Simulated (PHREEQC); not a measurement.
Part of a PHREEQC output (ion-association model, wateq4f.dat) (species under 1e-09 mol/kgw left out):

```
Initial solution 1.

-----------------------------Solution composition------------------------------

	Elements           Molality       Moles

	Cl                3.300e-02   3.300e-02
	Mn(2)             3.400e-05   3.400e-05
	S(6)              3.400e-05   3.400e-05

----------------------------Description of solution----------------------------

                                       pH  =   1.542      Charge balance
                                       pe  =   4.000
                        Activity of water  =   0.999
                 Ionic strength (mol/kgw)  =   3.309e-02
                       Mass of water (kg)  =   1.000e+00
                 Total alkalinity (eq/kg)  =  -3.300e-02
                       Temperature (°C)  =  25.00
                  Electrical balance (eq)  =  -5.565e-17
 Percent error, 100*(Cat-|An|)/(Cat+|An|)  =  -0.00
                               Iterations  =   9
                                  Total H  = 1.110454e+02
                                  Total O  = 5.550635e+01

----------------------------Distribution of species----------------------------

                                               Log       Log       Log    mole V
   Species          Molality    Activity  Molality  Activity     Gamma  cm³/mol

   H+              3.298e-02   2.870e-02    -1.482    -1.542    -0.060      0.00
   H2O             5.551e+01   9.989e-01     1.744    -0.000     0.000     18.07
Cl            3.300e-02
   Cl-             3.300e-02   2.769e-02    -1.482    -1.558    -0.076     (0)
   MnCl+           2.248e-06   1.907e-06    -5.648    -5.720    -0.071     (0)
   MnCl2           2.287e-08   2.304e-08    -7.641    -7.637     0.003     (0)
Mn(2)         3.400e-05
   Mn+2            3.171e-05   1.691e-05    -4.499    -4.772    -0.273     (0)
   MnCl+           2.248e-06   1.907e-06    -5.648    -5.720    -0.071     (0)
   MnCl2           2.287e-08   2.304e-08    -7.641    -7.637     0.003     (0)
   MnSO4           1.935e-08   1.950e-08    -7.713    -7.710     0.003     (0)
S(6)          3.400e-05
   HSO4-           2.142e-05   1.810e-05    -4.669    -4.742    -0.073     (0)
   SO4-2           1.256e-05   6.486e-06    -4.901    -5.188    -0.287     (0)
   MnSO4           1.935e-08   1.950e-08    -7.713    -7.710     0.003     (0)

------------------------------Saturation indices-------------------------------

  Phase               SI** log IAP   log K(298 K,   1 atm)

  Birnessite      -34.21      9.40   43.60  MnO2
  H2(g)           -11.08    -14.23   -3.15  H2
  H2O(g)           -1.51     -0.00    1.51  H2O
  Hausmannite     -55.01      6.02   61.03  Mn3O4
  Manganite       -21.49      3.85   25.34  MnOOH
  MnCl2:4H2O      -10.60     -7.89    2.71  MnCl2:4H2O
  MnSO4           -12.63     -9.96    2.67  MnSO4
  Nsutite         -33.17      9.40   42.56  MnO2
  O2(g)           -61.02    -63.91   -2.89  O2
  Pyrochroite     -16.89     -1.69   15.20  Mn(OH)2
  Pyrolusite      -31.98      9.40   41.38  MnO2

**For a gas, SI = log10(fugacity). Fugacity = pressure * phi / 1 atm.
  For ideal gases, phi = 1.
```

**Question.** What share of the Mn does its main species hold, and what mean charge does dissolved Mn carry?

**Answer.** Mn+2 holds 93 % of the Mn; over all its species the charge per Mn is 1.93.

Precipitation was switched off in this run. Complexes and solids missing from the database can't appear. Rows of some solids may be left out of the saturation table. The pe isn't typed and stays at its default of 4, so the indices of metals, sulfur and redox gases mean little.
